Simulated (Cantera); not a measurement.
A Cantera script and what it prints.

```python
import numpy as np
import cantera as ct

gas_names = """
    C CCL CCL2 CCL3 CCL4 CH CHCL CHCL3 CH2 CH2CL2 CH3 CH3CL CH4 C2 C2CL2 C2CL4 C2CL6 C2H C2HCL
    C2H2,acetylene C2H2,vinylidene C2H3,vinyl C2H4 C2H5 C2H6 C3 C3H3,propargyl C3H4,allene C3H4,propyne
    C3H4,cyclo- C3H5,allyl C3H6,propylene C3H6,cyclo- C3H7,n-propyl C3H7,i-propyl C3H8 C4 C4H2
    C4H4,1,3-cyclo- C4H6,butadiene C4H6,2-butyne C4H6,cyclo- C4H8,1-butene C4H8,cis2-buten
    C4H8,tr2-butene C4H8,isobutene C4H8,cyclo- C4H9,n-butyl C4H9,i-butyl C4H9,s-butyl C4H9,t-butyl
    C4H10,isobutane C4H10,n-butane C5 C5H6,1,3cyclo- C5H8,cyclo- C5H10,1-pentene C5H10,cyclo-
    C5H11,pentyl C5H11,t-pentyl C5H12,n-pentane C5H12,i-pentane CH3C(CH3)2CH3 C6H2 C6H5,phenyl C6H6
    C6H10,cyclo- C6H12,1-hexene C6H12,cyclo- C6H13,n-hexyl C7H7,benzyl C7H8 C7H14,1-heptene
    C7H15,n-heptyl C7H16,n-heptane C8H8,styrene C8H10,ethylbenz C8H16,1-octene C8H17,n-octyl
    C8H18,isooctane C8H18,n-octane C9H19,n-nonyl C10H8,naphthale C10H21,n-decyl C12H9,o-bipheny
    C12H10,bipheny CL CL2 H HCL H2 Si SiC SiC2 SiC4H12 SiCL SiCL2 SiCL3 SiCL4 SiH SiHCL3 SiH2 SiH2CL2
    SiH3 SiH3CL SiH4 Si2 Si2C Si3
""".split()
cond_names = """
    C(gr) C6H6(L) C7H8(L) C8H18(L),n-octa Si(cr) Si(L) SiC(b)
""".split()


def load(file, names, dense=False):
    # The tables refer to 1 bar. Condensed volumes are neglected.
    table = {s.name: s for s in ct.Species.list_from_file(file)}
    out = []
    for n in names:
        d = dict(table[n].input_data)
        d["thermo"] = dict(d["thermo"], **{"reference-pressure": 1e5})
        if dense:
            d["equation-of-state"] = {"model": "constant-volume", "density": "1e6 g/cm^3"}
        out.append(ct.Species.from_dict(d))
    return out


gas = ct.Solution(thermo="ideal-gas", species=load("nasa_gas.yaml", gas_names))
cond = {s.name: ct.Solution(thermo="fixed-stoichiometry", species=[s], name=s.name)
        for s in load("nasa_condensed.yaml", cond_names, dense=True)}
atoms = {
    'SiH2Cl2': {'Si': 1, 'H': 2, 'CL': 2},
    'C3H8': {'C': 3, 'H': 8},
    'H2': {'H': 2},
}
top_T = {'C(gr)': 4500, 'SiC(b)': 3050}  # K; cautious upper limits of use, not melting points


def equilibrate(T, P, feed):
    n = {}
    for name, mol in feed.items():
        for a, k in atoms[name].items():
            n[a] = n.get(a, 0.0) + k * mol
    gas.TPX = T, P, n
    mass = sum(n.values()) * gas.mean_molecular_weight
    gas.equilibrate("TP")
    valid = [c for c in cond.values() if c.min_temp <= T <= top_T.get(c.name, c.max_temp)]
    mix = ct.Mixture([(gas, mass / gas.mean_molecular_weight)] + [(c, 0.0) for c in valid])
    mix.T, mix.P = T, P
    mix.equilibrate("TP", solver="vcs", rtol=1e-11, max_steps=5000)
    return mix


results = []
T = 2550  # K
P = 1500  # Pa
for m in [1.5, 2.6, 4.4, 7.4, 13, 21, 36, 62, 110]:
    feed = {'SiH2Cl2': 1, 'C3H8': 0.57, 'H2': m}  # mol
    mix = equilibrate(T, P, feed)
    results.append((T, P, feed, dict(zip(mix.species_names, mix.species_moles))))

top = {s: max(r[3][s] / sum(r[3][g] for g in gas_names) for r in results) for s in gas_names}
cols = sorted((s for s in top if top[s] > 1e-05), key=lambda s: -top[s])[:7]
seen = [c for c in cond_names if any(r[3].get(c, 0) > 1e-12 for r in results)]
print("log10 of partial pressures in bar; condensed amounts in mol")
print(f"{'n(H2)':>10s}" + "".join(f"{s[:9]:>10s}" for s in cols + seen))
for T, P, feed, n in results:
    ng = sum(n[g] for g in gas_names)
    print(f"{feed['H2']:10.4g}" + "".join(f"{np.log10(max(n[s] / ng * P / 1e5, 1e-99)):10.3f}" for s in cols)
          + "".join(f"{n.get(c, 0):10.4g}" for c in seen))
```

Result:

```
log10 of partial pressures in bar; condensed amounts in mol
     n(H2)        H2         H       HCL        Si        CL      SiC2     SiCL2     C(gr)
       1.5    -2.159    -2.585    -2.564    -2.963    -3.143    -3.488    -3.617     1.241
       2.6    -2.125    -2.568    -2.615    -3.009    -3.211    -3.534    -3.799     1.201
       4.4    -2.087    -2.550    -2.688    -3.077    -3.303    -3.601    -4.050     1.142
       7.4    -2.050    -2.531    -2.791    -3.171    -3.424    -3.696    -4.387     1.056
        13    -2.014    -2.513    -2.937    -3.308    -3.588    -3.833    -4.851    0.9088
        21    -1.991    -2.501    -3.087    -3.451    -3.750    -3.976    -5.318    0.7093
        36    -1.972    -2.492    -3.278    -3.635    -3.951    -4.160    -5.903    0.3436
        62    -1.958    -2.485    -3.487    -3.824    -4.166    -4.419    -6.524         0
       110    -1.948    -2.480    -3.719    -4.019    -4.403    -4.817    -7.194         0
```

Method: chemical equilibrium by Gibbs-energy minimisation in Cantera with the NASA 1993 tables (ideal gas, pure condensed phases). The tables' values for SiCl, SiCl3 are old estimates; treat these amounts as uncertain. Gases not in the tables: Si2H6 and higher silanes.
